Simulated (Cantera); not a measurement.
Cantera run:

```python
import numpy as np
import cantera as ct

gas_names = [...]  # 113 gases of nasa_gas.yaml made of C, F, H, Si
cond_names = """
    C(gr) C6H6(L) C7H8(L) C8H18(L),n-octa Si(cr) Si(L) SiC(b)
""".split()


# ... load() reads the species with a 1 bar reference pressure and builds the phases ...
atoms = {
    'SiF4': {'Si': 1, 'F': 4},
    'C2H4': {'C': 2, 'H': 4},
    'H2': {'H': 2},
}
top_T = {'C(gr)': 4500, 'SiC(b)': 3050}  # K; cautious upper limits of use, not melting points


# ... equilibrate(T, P, feed) seeds the gas with the atoms and calls Mixture.equilibrate('TP', solver="vcs", rtol=1e-11, max_steps=5000) ...
results = []
P = 1333.22  # Pa
for T in [1175, 1325, 1475, 1625, 1775, 1925, 2075, 2225, 2375, 2525]:
    for m in [0.017, 0.025, 0.036, 0.052, 0.075, 0.11, 0.16, 0.23, 0.33]:
        feed = {'SiF4': 1, 'C2H4': m, 'H2': 1800}  # mol
        mix = equilibrate(T, P, feed)
        results.append((T, P, feed, dict(zip(mix.species_names, mix.species_moles))))

for T, P, feed, n in results:
    print(f"{T:7g} {feed['C2H4']:10.4g}  " + (" + ".join(c for c in cond_names if n.get(c, 0) > 1e-12) or "gas only"))
```

Result:

```
   1175      0.017  SiC(b)
   1175      0.025  SiC(b)
   1175      0.036  SiC(b)
   1175      0.052  SiC(b)
   1175      0.075  SiC(b)
   1175       0.11  SiC(b)
   1175       0.16  SiC(b)
   1175       0.23  SiC(b)
   1175       0.33  C(gr) + SiC(b)
   1325      0.017  SiC(b)
   1325      0.025  SiC(b)
   1325      0.036  SiC(b)
   1325      0.052  SiC(b)
   1325      0.075  SiC(b)
   1325       0.11  SiC(b)
   1325       0.16  SiC(b)
   1325       0.23  SiC(b)
   1325       0.33  SiC(b)
   1475      0.017  Si(cr) + SiC(b)
   1475      0.025  Si(cr) + SiC(b)
   1475      0.036  SiC(b)
   1475      0.052  SiC(b)
   1475      0.075  SiC(b)
   1475       0.11  SiC(b)
   1475       0.16  SiC(b)
   1475       0.23  SiC(b)
   1475       0.33  SiC(b)
   1625      0.017  Si(cr) + SiC(b)
   1625      0.025  Si(cr) + SiC(b)
   1625      0.036  Si(cr) + SiC(b)
   1625      0.052  Si(cr) + SiC(b)
   1625      0.075  SiC(b)
   1625       0.11  SiC(b)
   1625       0.16  SiC(b)
   1625       0.23  SiC(b)
   1625       0.33  SiC(b)
   1775      0.017  SiC(b)
   1775      0.025  SiC(b)
   1775      0.036  SiC(b)
   1775      0.052  SiC(b)
   1775      0.075  SiC(b)
   1775       0.11  SiC(b)
   1775       0.16  SiC(b)
   1775       0.23  SiC(b)
   1775       0.33  SiC(b)
   1925      0.017  gas only
   1925      0.025  gas only
   1925      0.036  SiC(b)
   1925      0.052  SiC(b)
   1925      0.075  SiC(b)
   1925       0.11  SiC(b)
   1925       0.16  SiC(b)
   1925       0.23  SiC(b)
   1925       0.33  SiC(b)
   2075      0.017  gas only
   2075      0.025  gas only
   2075      0.036  gas only
   2075      0.052  gas only
   2075      0.075  gas only
   2075       0.11  gas only
   2075       0.16  gas only
   2075       0.23  gas only
   2075       0.33  gas only
   2225      0.017  gas only
   2225      0.025  gas only
   2225      0.036  gas only
   2225      0.052  gas only
   2225      0.075  gas only
   2225       0.11  gas only
   2225       0.16  gas only
   2225       0.23  gas only
   2225       0.33  gas only
   2375      0.017  gas only
   2375      0.025  gas only
   2375      0.036  gas only
   2375      0.052  gas only
   2375      0.075  gas only
   2375       0.11  gas only
   2375       0.16  gas only
   2375       0.23  gas only
   2375       0.33  gas only
   2525      0.017  gas only
   2525      0.025  gas only
   2525      0.036  gas only
   2525      0.052  gas only
   2525      0.075  gas only
   2525       0.11  gas only
   2525       0.16  gas only
   2525       0.23  gas only
   2525       0.33  gas only
```

Equilibrium computed with Cantera from the NASA thermochemical tables; the gas is ideal and each condensed phase is pure. Mutual solubility and eutectic melting of coexisting phases are not modelled. The tables' values for SiF2, SiF3 are old estimates.
